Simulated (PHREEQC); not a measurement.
Part of a PHREEQC output (ion-association model, wateq4f.dat) (species under 1e-09 mol/kgw left out):

```
Initial solution 1.

-----------------------------Solution composition------------------------------

	Elements           Molality       Moles

	As(5)             3.900e-02   3.900e-02
	P                 1.200e-04   1.200e-04

----------------------------Description of solution----------------------------

                                       pH  =   1.972      Charge balance
                                       pe  =   4.000
                        Activity of water  =   0.999
                 Ionic strength (mol/kgw)  =   1.179e-02
                       Mass of water (kg)  =   1.000e+00
                 Total alkalinity (eq/kg)  =  -3.912e-02
                       Temperature (°C)  =  48.00
                  Electrical balance (eq)  =  -2.940e-11
 Percent error, 100*(Cat-|An|)/(Cat+|An|)  =  -0.00
                               Iterations  =   9
                                  Total H  = 1.111298e+02
                                  Total O  = 5.566270e+01

----------------------------Distribution of species----------------------------

                                               Log       Log       Log    mole V
   Species          Molality    Activity  Molality  Activity     Gamma  cm³/mol

   H+              1.179e-02   1.067e-02    -1.928    -1.972    -0.044      0.00
   H2O             5.551e+01   9.991e-01     1.744    -0.000     0.000     18.22
As(5)         3.900e-02
   H3AsO4          2.725e-02   2.732e-02    -1.565    -1.563     0.001     (0)
   H2AsO4-         1.175e-02   1.047e-02    -1.930    -1.980    -0.050     (0)
   HAsO4-2         1.184e-07   7.451e-08    -6.927    -7.128    -0.201     (0)
P             1.200e-04
   H3PO4           7.725e-05   7.746e-05    -4.112    -4.111     0.001     (0)
   H2PO4-          4.275e-05   3.824e-05    -4.369    -4.417    -0.048     (0)

------------------------------Saturation indices-------------------------------

  Phase               SI** log IAP   log K(321 K,   1 atm)

  As2O5(cr)       -10.96     -3.13    7.83  As2O5
  H2(g)           -11.94    -15.19   -3.24  H2
  H2O(g)           -0.96     -0.00    0.96  H2O
  O2(g)           -52.10    -55.12   -3.02  O2

**For a gas, SI = log10(fugacity). Fugacity = pressure * phi / 1 atm.
  For ideal gases, phi = 1.
```

### Question
What share of the P does its main species hold, and what mean charge does dissolved P carry?

### Answer
H3PO4 holds 64 % of the P; over all its species the charge per P is -0.36.

No solid was allowed to form. H3PO4, which wateq4f.dat lacks, is added to it with the constant of phreeqc.dat. At this temperature some constants are extrapolated from 25 °C, and those without enthalpy data are left unchanged. Rows of some solids may be left out of the saturation table. The pe isn't typed and stays at its default of 4, so the indices of metals, sulfur and redox gases mean little. Solids whose constants lack an enthalpy keep their 25 °C log K in the table.
